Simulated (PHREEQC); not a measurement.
0.47 mol of Quartz (SiO2) reacts with 1 kg of water at 40 °C by the database's rate law, with 1.7 m² per mol, salt factor 1. Oxygen is held at 0.21 atm. No CO2 enters from the air. No other solid was allowed to form.

Base run: PHREEQC, ion-association model, phreeqc.dat. Each further column changes one thing. The table gives dissolved Si (mol/kgw).

```
time (s)     base  surface area ten times larger  temperature from 40 to 55 °C
--------  -------  -----------------------------  ----------------------------
20000     1.85e-9                        1.85e-8                       8.97e-9
50200     4.64e-9                        4.64e-8                       2.25e-8
126000    1.16e-8                        1.16e-7                       5.65e-8
317000    2.93e-8                        2.93e-7                       1.42e-7
1260000   1.16e-7                        1.16e-6                       5.64e-7
3170000   2.93e-7                        2.90e-6                       1.42e-6
7960000   7.34e-7                        7.19e-6                       3.54e-6
2.00e7    1.84e-6                        1.75e-5                       8.82e-6
```

At this temperature some constants are extrapolated from 25 °C, and those without enthalpy data are left unchanged.
